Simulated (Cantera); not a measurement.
A closed system holds: 1 mol acetone, 0.1 mol H2O, 4.3 mol H2, equilibrated at 2500000 Pa.

Method: chemical equilibrium by Gibbs-energy minimisation in Cantera with the NASA 1993 tables (ideal gas, pure condensed phases). Candidate condensed phases: C, C6H6, C7H8, C8H18, H2O; 131 gas species. Ions and electrons are included (thermal ionisation). The feed counts by its element totals alone. The numbers say what is thermodynamically allowed, not how fast it happens. All values below are at 2000 K.

Base state: H2 0.861, CO 0.130, CH4 0.00786, C2H2 (acetylene) 0.000661, H2O 0.000328, H 0.000302, C2H4 9.58e-5, CH3 5.45e-5 (mole fractions); condensed: C(graphite).

Question: What changes in the equilibrium state with this change: pressure from 2500000 Pa to 100000 Pa?

Answer: 
```json
[
 {"species": "H2", "before": "0.861", "after": "0.868"},
 {"species": "CO", "before": "0.130", "after": "0.129"},
 {"species": "H", "before": "0.000302", "after": "0.00152"},
 {"species": "CH4", "before": "0.00786", "after": "0.000320"},
 {"species": "CO2", "before": "1.08e-5", "after": "4.28e-7"},
 {"species": "H2O", "before": "0.000328", "after": "1.32e-5"},
 {"species": "C2H4", "before": "9.58e-5", "after": "3.90e-6"},
 {"species": "CH3", "before": "5.45e-5", "after": "1.11e-5"},
 {"species": "C2H2 (acetylene)", "before": "0.000661", "after": "0.000667"},
 {"species": "C(graphite), mol", "before": "1.82", "after": "1.89"}
]
```
